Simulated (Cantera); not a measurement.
What does this Cantera script print?

```python
import numpy as np
import cantera as ct

gas_names = """
    H HNO HNO2 HNO3 HO2 H2 H2O H2O2 N NH NH2 NH3 NH2OH NO NO2 NO3 N2 N2H2 N2H4 N2O O OH O2 O3 Si SiH
    SiH2 SiH3 SiH4 SiN SiO SiO2 Si2 Si2N Si3
""".split()
cond_names = """
    H2O(s) H2O(L) Si(cr) Si(L) SiO2(Lqz) SiO2(hqz) SiO2(L) Si2N2O(s) Si3N4(a)
""".split()


# ... load() reads the species with a 1 bar reference pressure and builds the phases ...
atoms = {
    'Si': {'Si': 1},
    'H2O': {'H': 2, 'O': 1},
    'N2': {'N': 2},
}
top_T = {'Si2N2O(s)': 2100, 'Si3N4(a)': 2400}  # K; cautious upper limits of use, not melting points


# ... equilibrate(T, P, feed) seeds the gas with the atoms and calls Mixture.equilibrate('TP', solver="vcs", rtol=1e-11, max_steps=5000) ...
results = []
P = 630  # Pa
for T in [1300, 1350, 1400, 1450, 1500, 1550, 1600, 1650, 1700, 1750, 1800]:
    for m in [0.14, 0.18, 0.24, 0.31, 0.41, 0.54, 0.72, 0.95, 1.2, 1.6]:
        feed = {'Si': 1, 'H2O': m, 'N2': 540}  # mol
        mix = equilibrate(T, P, feed)
        results.append((T, P, feed, dict(zip(mix.species_names, mix.species_moles))))

for T, P, feed, n in results:
    print(f"{T:7g} {feed['H2O']:10.4g}  " + (" + ".join(c for c in cond_names if n.get(c, 0) > 1e-12) or "gas only"))
```

Output:

```
   1300       0.14  Si2N2O(s) + Si3N4(a)
   1300       0.18  Si2N2O(s) + Si3N4(a)
   1300       0.24  Si2N2O(s) + Si3N4(a)
   1300       0.31  Si2N2O(s) + Si3N4(a)
   1300       0.41  Si2N2O(s) + Si3N4(a)
   1300       0.54  SiO2(hqz) + Si2N2O(s)
   1300       0.72  SiO2(hqz) + Si2N2O(s)
   1300       0.95  SiO2(hqz) + Si2N2O(s)
   1300        1.2  SiO2(hqz) + Si2N2O(s)
   1300        1.6  SiO2(hqz) + Si2N2O(s)
   1350       0.14  Si2N2O(s) + Si3N4(a)
   1350       0.18  Si2N2O(s) + Si3N4(a)
   1350       0.24  Si2N2O(s) + Si3N4(a)
   1350       0.31  Si2N2O(s) + Si3N4(a)
   1350       0.41  Si2N2O(s) + Si3N4(a)
   1350       0.54  SiO2(hqz) + Si2N2O(s)
   1350       0.72  SiO2(hqz) + Si2N2O(s)
   1350       0.95  SiO2(hqz) + Si2N2O(s)
   1350        1.2  SiO2(hqz) + Si2N2O(s)
   1350        1.6  SiO2(hqz) + Si2N2O(s)
   1400       0.14  Si2N2O(s) + Si3N4(a)
   1400       0.18  Si2N2O(s) + Si3N4(a)
   1400       0.24  Si2N2O(s) + Si3N4(a)
   1400       0.31  Si2N2O(s) + Si3N4(a)
   1400       0.41  Si2N2O(s) + Si3N4(a)
   1400       0.54  SiO2(hqz) + Si2N2O(s)
   1400       0.72  SiO2(hqz) + Si2N2O(s)
   1400       0.95  SiO2(hqz) + Si2N2O(s)
   1400        1.2  SiO2(hqz) + Si2N2O(s)
   1400        1.6  SiO2(hqz) + Si2N2O(s)
   1450       0.14  Si2N2O(s) + Si3N4(a)
   1450       0.18  Si2N2O(s) + Si3N4(a)
   1450       0.24  Si2N2O(s) + Si3N4(a)
   1450       0.31  Si2N2O(s) + Si3N4(a)
   1450       0.41  Si2N2O(s) + Si3N4(a)
   1450       0.54  Si2N2O(s)
   1450       0.72  SiO2(hqz) + Si2N2O(s)
   1450       0.95  SiO2(hqz) + Si2N2O(s)
   1450        1.2  SiO2(hqz) + Si2N2O(s)
   1450        1.6  SiO2(hqz) + Si2N2O(s)
   1500       0.14  Si2N2O(s) + Si3N4(a)
   1500       0.18  Si2N2O(s) + Si3N4(a)
   1500       0.24  Si2N2O(s) + Si3N4(a)
   1500       0.31  Si2N2O(s) + Si3N4(a)
   1500       0.41  Si2N2O(s) + Si3N4(a)
   1500       0.54  Si2N2O(s)
   1500       0.72  Si2N2O(s)
   1500       0.95  Si2N2O(s)
   1500        1.2  SiO2(hqz)
   1500        1.6  SiO2(hqz)
   1550       0.14  Si2N2O(s) + Si3N4(a)
   1550       0.18  Si2N2O(s) + Si3N4(a)
   1550       0.24  Si2N2O(s) + Si3N4(a)
   1550       0.31  Si2N2O(s) + Si3N4(a)
   1550       0.41  Si2N2O(s) + Si3N4(a)
   1550       0.54  Si2N2O(s)
   1550       0.72  Si2N2O(s)
   1550       0.95  Si2N2O(s)
   1550        1.2  SiO2(hqz)
   1550        1.6  SiO2(hqz)
   1600       0.14  Si3N4(a)
   1600       0.18  Si3N4(a)
   1600       0.24  Si3N4(a)
   1600       0.31  Si2N2O(s) + Si3N4(a)
   1600       0.41  Si2N2O(s) + Si3N4(a)
   1600       0.54  Si2N2O(s) + Si3N4(a)
   1600       0.72  Si2N2O(s)
   1600       0.95  Si2N2O(s)
   1600        1.2  SiO2(hqz)
   1600        1.6  SiO2(hqz)
   1650       0.14  Si3N4(a)
   1650       0.18  Si3N4(a)
   1650       0.24  Si3N4(a)
   1650       0.31  Si3N4(a)
   1650       0.41  Si3N4(a)
   1650       0.54  Si3N4(a)
   1650       0.72  Si3N4(a)
   1650       0.95  Si3N4(a)
   1650        1.2  SiO2(hqz)
   1650        1.6  SiO2(hqz)
   1700       0.14  Si3N4(a)
   1700       0.18  Si3N4(a)
   1700       0.24  Si3N4(a)
   1700       0.31  Si3N4(a)
   1700       0.41  Si3N4(a)
   1700       0.54  Si3N4(a)
   1700       0.72  Si3N4(a)
   1700       0.95  Si3N4(a)
   1700        1.2  SiO2(L)
   1700        1.6  SiO2(L)
   1750       0.14  Si3N4(a)
   1750       0.18  Si3N4(a)
   1750       0.24  Si3N4(a)
   1750       0.31  Si3N4(a)
   1750       0.41  Si3N4(a)
   1750       0.54  Si3N4(a)
   1750       0.72  Si3N4(a)
   1750       0.95  gas only
   1750        1.2  SiO2(L)
   1750        1.6  SiO2(L)
   1800       0.14  Si(L)
   1800       0.18  Si(L)
   1800       0.24  Si(L)
   1800       0.31  Si(L)
   1800       0.41  Si(L)
   1800       0.54  Si(L)
   1800       0.72  gas only
   1800       0.95  gas only
   1800        1.2  SiO2(L)
   1800        1.6  SiO2(L)
```

Cantera equilibrium calculation (NASA polynomials, part measured and part estimated; ideal gas, pure solids and liquids). N2 is the only nitrogen source here; it is nearly inert below about 1500 K, so the nitride shown seldom forms there in practice. Mutual solubility and eutectic melting of coexisting phases are not modelled. The tables hold silica as quartz up to 1696 K and as liquid above; real silica turns to tridymite and cristobalite and melts near 1996 K.
